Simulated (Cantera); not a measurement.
Input: 1 mol Ti(OiPr)4, 0.15 mol C3H8, 110 mol N2.

These are equilibrium values from Cantera (NASA tables, ideal gas, pure condensed phases), not measurements of a reactor. Candidate condensed phases: C, C6H6, C7H8, C8H18, H2O, Ti, TiC, TiN, TiO, TiO2, Ti2O3, Ti3O5, Ti4O7; 139 gas species. The feed counts by its element totals alone. Mutual solubility and eutectic melting of coexisting phases are not modelled. TiN, TiC: taken at fixed stoichiometry. Condensed phases not in the tables: Magnéli phases beyond Ti4O7, solid solutions among these carbides, nitrides and lower oxides. The numbers say what is thermodynamically allowed, not how fast it happens.

Task: What condenses at these points (T in K, P in Pa): (1125, 32000); (1150, 100000); (1275, 3200); (1400, 100); (1175, 100000); (1400, 32000); (1350, 100000); (1175, 10000)?

Result: 
```csv
T (K),P in Pa,condensed phases,Ti condensed (%)
1125,32000,C + TiN + TiO2,100.0
1150,100000,C + TiO2,100.0
1275,3200,C + TiN,100.0
1400,100,C + TiC,100.0
1175,100000,C + TiN + Ti4O7,100.0
1400,32000,C + TiN,100.0
1350,100000,C + TiN,100.0
1175,10000,C + TiN,100.0
```
